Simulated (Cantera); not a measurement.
Cantera with NASA thermochemical tables; ideal gases at 1 bar, condensed phases pure. Values are per mole of reaction as written; species without (g) are pure solids or liquids, kept so even where they would boil at 1 bar.

2 Hg(g) + 2 OH(g) ⇌ 2 HgO + H₂(g), with ΔH° = -383.0 kJ and ΔS° = -446.1 J/K at 300 K.

Task: How far is the shortcut ΔG° ≈ ΔH°(300 K) − T·ΔS°(300 K) from the full temperature-dependent value at 350, 425, 500, 575, 650, 725, 800, 875, 950 K?

Result: 
```tsv
T (K)	shortcut (kJ)	full (kJ)	difference (kJ)	difference in log10 K
350	-226.9	-226.9	0.1	-0.01
425	-193.4	-193.9	0.5	-0.06
500	-160.0	-161.2	1.2	-0.12
575	-126.5	-128.8	2.3	-0.21
650	-93.0	-96.8	3.7	-0.30
725	-59.6	-65.1	5.5	-0.40
800	-26.1	-33.8	7.6	-0.50
875	7.3	-2.7	10.0	-0.60
950	40.8	28.0	12.7	-0.70
```
The shortcut ignores the heat-capacity change of the reaction.
